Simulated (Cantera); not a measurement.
CH4 + CO2 + N2 (carbon deposition, reforming and gasification)

Feed: 1 mol CH4, a varied amount of CO2, 0.36 mol N2, equilibrated at 2098 K and 0.315 Torr.

These are equilibrium values from Cantera (NASA tables, ideal gas, pure condensed phases), not measurements of a reactor. Candidate condensed phases: C, C6H6, C7H8, C8H18, H2O; 136 gas species. Equilibrium is a limit: real reactors are often held back by kinetics, nucleation or transport.

From 0.21 mol CO2 to 0.9 mol CO2 the condensed part is C(graphite). From 1.6 mol CO2 to 5 mol CO2 nothing is condensed. The main C-bearing gas is CO throughout.

```json
[
 {"n(CO2) (mol)": "0.21", "x H2": "0.614", "x CO": "0.142", "x CO2": "1.39e-10", "x H2O": "2.97e-9", "x N2": "0.119", "x H": "0.118", "x OH": "6.74e-11", "n C(graphite)": "0.767"},
 {"n(CO2) (mol)": "0.9", "x H2": "0.407", "x CO": "0.412", "x CO2": "1.17e-9", "x H2O": "5.70e-9", "x N2": "0.0803", "x H": "0.0958", "x OH": "1.59e-10", "n C(graphite)": "0.0768"},
 {"n(CO2) (mol)": "1.6", "x H2": "0.264", "x CO": "0.473", "x CO2": "0.0299", "x H2O": "0.0825", "x N2": "0.0696", "x H": "0.0772", "x OH": "0.00286", "n C(graphite)": "0"},
 {"n(CO2) (mol)": "2.3", "x H2": "0.171", "x CO": "0.484", "x CO2": "0.0776", "x H2O": "0.135", "x N2": "0.0612", "x H": "0.0621", "x OH": "0.00583", "n C(graphite)": "0"},
 {"n(CO2) (mol)": "2.9", "x H2": "0.122", "x CO": "0.478", "x CO2": "0.124", "x H2O": "0.156", "x N2": "0.0554", "x H": "0.0525", "x OH": "0.00796", "n C(graphite)": "0"},
 {"n(CO2) (mol)": "3.6", "x H2": "0.0866", "x CO": "0.461", "x CO2": "0.177", "x H2O": "0.164", "x N2": "0.0498", "x H": "0.0442", "x OH": "0.00993", "n C(graphite)": "0"},
 {"n(CO2) (mol)": "4.3", "x H2": "0.0645", "x CO": "0.442", "x CO2": "0.226", "x H2O": "0.163", "x N2": "0.0452", "x H": "0.0381", "x OH": "0.0114", "n C(graphite)": "0"},
 {"n(CO2) (mol)": "5", "x H2": "0.0501", "x CO": "0.422", "x CO2": "0.269", "x H2O": "0.157", "x N2": "0.0412", "x H": "0.0336", "x OH": "0.0125", "n C(graphite)": "0"}
]
```
x: gas mole fraction; n: condensed amount in mol.
